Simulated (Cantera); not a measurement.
A Cantera script and its output.

```python
import numpy as np
import cantera as ct

gas = ct.Solution("gri30.yaml")
gas.TPX = 1600, 101325, {'C2H4': 1, 'O2': 6.98, 'N2': 46}
reactor = ct.IdealGasConstPressureReactor(gas, energy="on", clone=False)
net = ct.ReactorNet([reactor])
net.rtol, net.atol = 1e-08, 1e-16
show = ['C2H4', 'O2', 'H2O', 'CO', 'NO']
times = np.geomspace(2e-06, 3, 15)

steps = ct.SolutionArray(gas, extra=["t"])
rows = []
print(f"{'t/s':>10s}{'T/K':>9s}{'P/Pa':>11s}" + "".join(f"{s:>11s}" for s in show))
for t in times:
    while net.time < t:
        t_next = net.step()
        steps.append(gas.state, t=t_next)
    rows.append([np.interp(t, steps.t, y) for y in (steps.T, steps.P, *steps(*show).X.T)])
    print(f"{t:10.3e}{rows[-1][0]:9.1f}{rows[-1][1]:11.4g}" + "".join(f"{x:11.3e}" for x in rows[-1][2:]))
rate = np.gradient(steps.T, steps.t)
print("integrator steps:", len(steps.t))
if steps.T.max() > steps.T[0] + 200:
    print(f"time of steepest temperature rise: {steps.t[rate.argmax()]:.4e} s")
gas.TPX = 1600, 101325, {'C2H4': 1, 'O2': 6.98, 'N2': 46}
gas.equilibrate("HP")
print(f"equilibrium (HP): T = {gas.T:.1f} K  " + "  ".join(f"{s} {gas[s].X[0]:.3e}" for s in show))
```

It prints:

```
       t/s      T/K       P/Pa       C2H4         O2        H2O         CO         NO
 2.000e-06   1600.0  1.013e+05  1.852e-02  1.293e-01  1.563e-09  5.407e-09  1.735e-16
 5.523e-06   1600.0  1.013e+05  1.852e-02  1.293e-01  3.149e-08  6.720e-08  2.641e-15
 1.525e-05   1599.9  1.013e+05  1.850e-02  1.293e-01  1.945e-06  3.534e-06  1.472e-13
 4.212e-05   1802.6  1.013e+05  2.111e-03  1.006e-01  1.805e-02  2.193e-02  3.177e-07
 1.163e-04   1976.9  1.013e+05  7.747e-27  7.282e-02  2.798e-02  1.256e-02  1.313e-05
 3.212e-04   2093.9  1.013e+05  1.207e-28  7.234e-02  3.093e-02  7.121e-03  5.041e-05
 8.870e-04   2183.6  1.013e+05  1.737e-30  7.277e-02  3.374e-02  3.336e-03  1.224e-04
 2.449e-03   2224.7  1.013e+05  1.511e-32  7.296e-02  3.523e-02  1.297e-03  2.268e-04
 6.764e-03   2230.4  1.013e+05  1.154e-32  7.292e-02  3.547e-02  9.882e-04  3.998e-04
 1.868e-02   2229.5  1.013e+05  1.122e-32  7.271e-02  3.548e-02  9.819e-04  8.417e-04
 5.159e-02   2227.1  1.013e+05  1.058e-32  7.216e-02  3.550e-02  9.705e-04  1.952e-03
 1.425e-01   2222.3  1.013e+05  9.344e-33  7.103e-02  3.553e-02  9.474e-04  4.245e-03
 3.934e-01   2216.6  1.013e+05  8.046e-33  6.971e-02  3.558e-02  9.209e-04  6.935e-03
 1.086e+00   2214.8  1.013e+05  7.670e-33  6.929e-02  3.559e-02  9.126e-04  7.785e-03
 3.000e+00   2214.8  1.013e+05  7.662e-33  6.928e-02  3.559e-02  9.125e-04  7.802e-03
integrator steps: 1702
time of steepest temperature rise: 4.1338e-05 s
equilibrium (HP): T = 2214.8 K  C2H4 1.017e-32  O2 6.928e-02  H2O 3.559e-02  CO 9.125e-04  NO 7.802e-03
```

Detailed kinetics in Cantera: GRI-Mech 3.0 (53 species, 325 reactions). GRI-Mech 3.0 was tuned for natural gas; its chemistry of ethylene as a main component is partial and can be far from experiment.
